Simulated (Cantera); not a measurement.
## Thermodynamics of silicon etching in halogen gases, feed Si + Br₂ + H₂

A closed system holds: 1 mol Si, 0.6 mol Br₂, a varied amount of H₂, at 1098.15 K and 0.0100 bar.

Cantera equilibrium calculation (NASA polynomials, part measured and part estimated; ideal gas, pure solids and liquids). Candidate condensed phases: Br₂, Si; 19 gas species. The tables' values for SiBr₃ are old estimates; treat these amounts as uncertain. Rates play no part.

```csv
n(H₂) (mol),x H₂,x SiBr₄,x HBr,x SiBr₂,x SiBr₃,x SiHBr₃,n Si(s)
0.23,0.341,0.452,0.122,0.0592,0.0147,0.0109,0.697
0.47,0.504,0.295,0.133,0.0478,0.0107,0.00959,0.703
0.95,0.652,0.166,0.131,0.0359,0.00695,0.00711,0.715
1.9,0.765,0.0817,0.119,0.0252,0.00408,0.00452,0.734
3.9,0.847,0.0328,0.0998,0.0159,0.00206,0.00240,0.769
8,0.902,0.0102,0.0769,0.00888,0.000856,0.00103,0.821
16,0.940,0.00221,0.0535,0.00413,0.000272,0.000333,0.885
```
x: gas mole fraction; n: condensed amount in mol.

From 0.23 mol H₂ to 16 mol H₂ the condensed part is Si(s). The main Si-bearing gas is SiBr₄ at 0.23 mol H₂ and SiBr₂ at 16 mol H₂. The share of Si in condensed phases is highest at 16 mol H₂ (88.5 %) and lowest at 0.23 mol H₂ (69.7 %).
